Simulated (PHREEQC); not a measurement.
A solution holds 0.007 mol/kgw H3AsO3, 0.0084 mol/kgw HCl and 0.00081 mol/kgw ZnSO4, at 25 °C. Closed to the air; pH follows from the charge balance.

Model: ion-association model, wateq4f.dat, run in PHREEQC.

Each row changes one thing in this solution. No solid was allowed to form.

```json
[
 {"case": "as made", "pH": "2.13", "ionic strength (mol/kgw)": "0.0109", "Zn+2 (mol/kgw)": "0.000759", "SO4-2 (mol/kgw)": "0.000505", "HSO4- (mol/kgw)": "0.000265", "ZnSO4 (mol/kgw)": "3.92e-5", "SI of Arsenolite (As2O3)": "-2.93", "SI of Goslarite (ZnSO4:7H2O)": "-4.82"},
 {"case": "0.0093 mol/kgw Na2SO4 added", "pH": "___", "ionic strength (mol/kgw)": "0.0332", "Zn+2 (mol/kgw)": "0.000540", "SO4-2 (mol/kgw)": "___", "HSO4- (mol/kgw)": "0.00228", "ZnSO4 (mol/kgw)": "0.000249", "SI of Arsenolite (As2O3)": "-2.92", "SI of Goslarite (ZnSO4:7H2O)": "-4.01"},
 {"case": "ZnSO4 from 0.00081 to 8.1e-05 mol/kgw", "pH": "2.12", "ionic strength (mol/kgw)": "0.00866", "Zn+2 (mol/kgw)": "7.93e-5", "SO4-2 (mol/kgw)": "5.16e-5", "HSO4- (mol/kgw)": "2.89e-5", "ZnSO4 (mol/kgw)": "4.53e-7", "SI of Arsenolite (As2O3)": "-2.93", "SI of Goslarite (ZnSO4:7H2O)": "-6.75"},
 {"case": "H3AsO3 replaced by NaAsO2 at the same molality", "pH": "2.92", "ionic strength (mol/kgw)": "0.0113", "Zn+2 (mol/kgw)": "0.000747", "SO4-2 (mol/kgw)": "0.000683", "HSO4- (mol/kgw)": "5.88e-5", "ZnSO4 (mol/kgw)": "5.16e-5", "SI of Arsenolite (As2O3)": "-2.93", "SI of Goslarite (ZnSO4:7H2O)": "-4.70"},
 {"case": "H3AsO3 from 0.007 to 0.0063 mol/kgw", "pH": "2.13", "ionic strength (mol/kgw)": "0.0109", "Zn+2 (mol/kgw)": "0.000759", "SO4-2 (mol/kgw)": "0.000505", "HSO4- (mol/kgw)": "0.000265", "ZnSO4 (mol/kgw)": "3.92e-5", "SI of Arsenolite (As2O3)": "-3.02", "SI of Goslarite (ZnSO4:7H2O)": "-4.82"}
]
```

**Question.** Some entries are withheld; supply them.

**Answer.** 
- 0.0093 mol/kgw Na2SO4 added, pH: 2.27
- 0.0093 mol/kgw Na2SO4 added, SO4-2 (mol/kgw): 0.00722

Complexes and solids missing from the database can't appear.
